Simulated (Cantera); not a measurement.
Input: 1 mol TEOS, a varied amount of NO, 5.1 mol N2, 0.15 mol H2O, equilibrated at 0.143 Torr.

These are equilibrium values from Cantera (NASA tables, ideal gas, pure condensed phases), not measurements of a reactor. Candidate condensed phases: C, C6H6, C7H8, C8H18, H2O, Si, SiC, SiO2, Si2N2O, Si3N4; 151 gas species. The feed counts by its element totals alone. The tables hold silica as quartz up to 1696 K and as liquid above; real silica turns to tridymite and cristobalite and melts near 1996 K. Rates play no part.

Problem. What condenses at these points (T in K, n(NO) in mol): (1873, 0.84); (1973, 4.4); (2048, 1.5); (1898, 23); (2073, 2.5); (2073, 7.6); (1948, 0.84); (1873, 4.4)?

Solution. 
```json
[
 {"T (K)": "1873", "n(NO) in mol": "0.84", "condensed phases": "C + SiC", "Si condensed (%)": "93.2"},
 {"T (K)": "1973", "n(NO) in mol": "4.4", "condensed phases": "gas only", "Si condensed (%)": "0.0"},
 {"T (K)": "2048", "n(NO) in mol": "1.5", "condensed phases": "C + SiC", "Si condensed (%)": "25.5"},
 {"T (K)": "1898", "n(NO) in mol": "23", "condensed phases": "SiO2", "Si condensed (%)": "82.2"},
 {"T (K)": "2073", "n(NO) in mol": "2.5", "condensed phases": "C", "Si condensed (%)": "0.0"},
 {"T (K)": "2073", "n(NO) in mol": "7.6", "condensed phases": "gas only", "Si condensed (%)": "0.0"},
 {"T (K)": "1948", "n(NO) in mol": "0.84", "condensed phases": "C + SiC", "Si condensed (%)": "83.2"},
 {"T (K)": "1873", "n(NO) in mol": "4.4", "condensed phases": "SiC", "Si condensed (%)": "13.5"}
]
```
